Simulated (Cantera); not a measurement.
**Premixed flame**

A freely propagating, adiabatic, planar premixed flame of 5.32 % C₂H₆, 16.9 % O₂, 77.7 % N₂, equivalence ratio 1.1, unburnt at 398 K and 1.00 atm; unity-Lewis-number transport, grid criteria slope 0.08 and curve 0.16, no radiation.

Model: GRI-Mech 3.0 (53 species, 325 reactions), integrated in Cantera. Unity Lewis numbers drop preferential diffusion, which matters most where H2 and H carry the flame. Burning velocities carry a grid error of a few per cent, more on coarse grids.

```
z (mm)  T (K)  u (m/s)    x C₂H₆     x O₂     x CH₃   x H₂O₂      x CO    x C₂H₄
------  -----  -------  --------  -------  --------  -------  --------  --------
-1.64     399    0.330    0.0532    0.169     <1e-8  2.58e-7   2.87e-5   4.21e-6
-1.09     403    0.333    0.0531    0.169     <1e-8  1.45e-6  0.000163   2.39e-5
-0.819    417    0.345    0.0524    0.167     <1e-8  5.76e-6  0.000663   9.72e-5
-0.546    509    0.423    0.0485    0.158     <1e-8  2.98e-5   0.00391  0.000573
-0.273    931    0.790    0.0295    0.115   3.17e-5  8.35e-5    0.0197   0.00280
-0.137   1320     1.14    0.0119   0.0725  0.000719  3.69e-5    0.0351   0.00386
0        1708     1.51  0.000400   0.0294  0.000919  5.22e-7    0.0487   0.00103
0.137    1834     1.62   9.89e-8   0.0132   1.52e-5  2.76e-7    0.0434   9.05e-6
0.273    1879     1.65     <1e-8  0.00985   2.06e-7  2.34e-7    0.0378   4.09e-8
0.546    1935     1.70     <1e-8  0.00746     <1e-8  1.68e-7    0.0338     <1e-8
1.09     1995     1.74     <1e-8  0.00521     <1e-8  1.10e-7    0.0311     <1e-8
2.18     2048     1.78     <1e-8  0.00312     <1e-8  6.65e-8    0.0285     <1e-8
4.37     2086     1.81     <1e-8  0.00160     <1e-8  3.79e-8    0.0265     <1e-8
```
x: mole fraction of selected species; z is measured from the peak of heat release.

```
Quantity                      Value
------------------------  ---------
laminar burning velocity  32.9 cm/s
thermal thickness          0.546 mm
peak x(CH₃)                 0.00154
peak x(H₂O₂)                8.35e-5
peak x(CO)                   0.0490
peak x(C₂H₄)                0.00387
```
